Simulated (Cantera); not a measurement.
Source: NASA polynomial tables (part measured, part estimated), evaluated in Cantera. Values are per mole of reaction as written; species without (g) are pure solids or liquids, kept so even where they would boil at 1 bar. NbO: taken at fixed stoichiometry.

2 NbO + 2 NO2(g) ⇌ Nb2O5 + N2O(g)

```csv
T (K),ΔH° (kJ),ΔS° (J/K),ΔG° (kJ),log10 K,condensed phases
300,-1047.0,-214.9,-982.5,171.07,"NbO(s), Nb2O5(s)"
1298,-1026.0,-184.9,-786.0,31.63,"NbO(s), Nb2O5(s)"
1448,?,?,?,?,"NbO(s), Nb2O5(s)"
1598,-1021.0,-181.4,-731.1,23.90,"NbO(s), Nb2O5(s)"
1748,-1019.0,-180.2,-704.0,21.04,"NbO(s), Nb2O5(s)"
1898,?,?,?,?,"NbO(s), Nb2O5(l)"
2048,?,?,?,?,"NbO(s), Nb2O5(l)"
2198,-887.1,-107.8,-650.1,15.45,"NbO(s), Nb2O5(l)"
2348,-1048.8,-181.1,-623.5,13.87,"NbO(l), Nb2O5(l)"
```

Q: What belongs in the gaps?

A: 
- 1448, ΔH° (kJ): -1023.4
- 1448, ΔS° (J/K): -183.0
- 1448, ΔG° (kJ): -758.4
- 1448, log10 K: 27.36
- 1898, ΔH° (kJ): -906.5
- 1898, ΔS° (J/K): -117.4
- 1898, ΔG° (kJ): -683.8
- 1898, log10 K: 18.82
- 2048, ΔH° (kJ): -896.6
- 2048, ΔS° (J/K): -112.3
- 2048, ΔG° (kJ): -666.6
- 2048, log10 K: 17.00
